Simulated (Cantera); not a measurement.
Feed: 1 mol SiC, 0.9 mol CO2, 1.2 mol N2, held at 1873 K and 150 Torr.

These are equilibrium values from Cantera (NASA tables, ideal gas, pure condensed phases), not measurements of a reactor. Candidate condensed phases: C, Si, SiC, SiO2, Si2N2O, Si3N4; 34 gas species. Mutual solubility and eutectic melting of coexisting phases are not modelled. Equilibrium is a limit: real reactors are often held back by kinetics, nucleation or transport.

Base state: CO 0.598, N2 0.379, SiO 0.0229 (mole fractions); condensed: SiC(s) + Si2N2O(s).

### Question
What changes in the equilibrium state with this change: CO2 from 0.9 to 0.032 mol?

### Answer
```
species         before    after
--------------  ------  -------
N2               0.379    0.954
CO               0.598   0.0409
SiO             0.0229  0.00506
SiC(s), mol      0.419    0.981
Si2N2O(s), mol   0.262  0.00644
```

### Question
What changes in the equilibrium state with this change: temperature from 1873 K to 1398 K?

### Answer
```tsv
species	before	after
N2	0.379	0.602
CO	0.598	0.398
CO2	8.34e-6	5.54e-5
SiO	0.0229	1.19e-6
SiC(s), mol	0.419	0
Si2N2O(s), mol	0.262	0.271
C(graphite), mol	0	1.29
SiO2(β-quartz), mol	0	0.457
```
N2 is the only nitrogen source here; it is nearly inert below about 1500 K, so the nitride shown seldom forms there in practice. The tables hold silica as quartz up to 1696 K and as liquid above; real silica turns to tridymite and cristobalite and melts near 1996 K.

### Question
What changes in the equilibrium state with this change: CO2 from 0.9 to 0.074 mol?

### Answer
```tsv
species	before	after
N2	0.379	0.901
CO	0.598	0.0918
SiO	0.0229	0.00688
SiC(s), mol	0.419	0.954
Si2N2O(s), mol	0.262	0.0187
```
